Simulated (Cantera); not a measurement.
A freely propagating, adiabatic, planar premixed flame of C2H6 : O2 : N2 = 1 : 3.5 : 13.2 (molar parts), unburnt at 350 K and 3.65 atm; mixture-averaged transport, grid criteria slope 0.08 and curve 0.16, no radiation.

Model: GRI-Mech 3.0 (53 species, 325 reactions), integrated in Cantera. Burning velocities carry a grid error of a few per cent, more on coarse grids.

Task: What does this change do: O2 3.5 to 2.6 parts?

Result: 
```json
[
 {"quantity": "laminar burning velocity", "before": "38.7 cm/s", "after": "9.81 cm/s"},
 {"quantity": "thermal thickness", "before": "0.129 mm", "after": "0.389 mm"},
 {"quantity": "peak x(H2)", "before": "0.0156", "after": "0.0392"},
 {"quantity": "peak x(HO2)", "before": "0.000506", "after": "0.000241"},
 {"quantity": "peak x(H2O2)", "before": "0.000225", "after": "0.000217"},
 {"quantity": "peak x(CH2)", "before": "4.21e-5", "after": "7.70e-6"}
]
```
